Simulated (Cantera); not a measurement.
A Cantera script and what it prints.

```python
import numpy as np
import cantera as ct

gas_names = [...]  # 93 gases of nasa_gas.yaml made of C, H, N, Ti
cond_names = """
    C(gr) C6H6(L) C7H8(L) C8H18(L),n-octa Ti(a) Ti(b) Ti(L) TiC(s) TiC(L) TiN(s) TiN(L)
""".split()


# ... load() reads the species with a 1 bar reference pressure and builds the phases ...
atoms = {
    'Ti': {'Ti': 1},
    'N2': {'N': 2},
    'CH4': {'C': 1, 'H': 4},
}
top_T = {'C(gr)': 4500}  # K; cautious upper limits of use, not melting points


# ... equilibrate(T, P, feed) seeds the gas with the atoms and calls Mixture.equilibrate('TP', solver="vcs", rtol=1e-11, max_steps=5000) ...
results = []
feed = {'Ti': 1, 'N2': 9.8, 'CH4': 0.72}  # mol
P = 22  # Pa
for T in [1173, 1273, 1373, 1473, 1573, 1673, 1773, 1873, 1973]:
    mix = equilibrate(T, P, feed)
    results.append((T, P, feed, dict(zip(mix.species_names, mix.species_moles))))

top = {s: max(r[3][s] / sum(r[3][g] for g in gas_names) for r in results) for s in gas_names}
cols = sorted((s for s in top if top[s] > 1e-06), key=lambda s: -top[s])[:8]
seen = [c for c in cond_names if any(r[3].get(c, 0) > 1e-12 for r in results)]
print("log10 of partial pressures in bar; condensed amounts in mol")
print(f"{'T/K':>10s}" + "".join(f"{s[:9]:>10s}" for s in cols + seen))
for T, P, feed, n in results:
    ng = sum(n[g] for g in gas_names)
    print(f"{T:10.4g}" + "".join(f"{np.log10(max(n[s] / ng * P / 1e5, 1e-99)):10.3f}" for s in cols)
          + "".join(f"{n.get(c, 0):10.4g}" for c in seen))
```

Output:

```
log10 of partial pressures in bar; condensed amounts in mol
       T/K        N2        H2         H        Ti       HCN       HNC     C(gr)    TiC(s)    TiN(s)
      1173    -3.720    -4.530    -9.194   -21.686    -8.386   -10.748    0.7198         0         1
      1273    -3.720    -4.530    -8.412   -18.886    -7.922   -10.072    0.7194         0         1
      1373    -3.718    -4.545    -7.750   -16.499    -7.866    -9.835         0    0.7193    0.2807
      1473    -3.718    -4.545    -7.170   -14.440    -7.909    -9.720         0    0.7194    0.2806
      1573    -3.718    -4.546    -6.664   -12.646    -7.945    -9.619         0    0.7194    0.2806
      1673    -3.719    -4.550    -6.218   -11.070    -7.977    -9.531         0    0.7195    0.2805
      1773    -3.719    -4.558    -5.825    -9.675    -8.007    -9.455         0    0.7195    0.2805
      1873    -3.721    -4.574    -5.477    -8.431    -8.039    -9.392         0    0.7195    0.2803
      1973    -3.725    -4.607    -5.173    -7.314    -8.078    -9.345         0    0.7195     0.278
```

These are equilibrium values from Cantera (NASA tables, ideal gas, pure condensed phases), not measurements of a reactor. Mutual solubility and eutectic melting of coexisting phases are not modelled. TiN, TiC: taken at fixed stoichiometry. Condensed phases not in the tables: solid solutions among these carbides, nitrides and lower oxides.
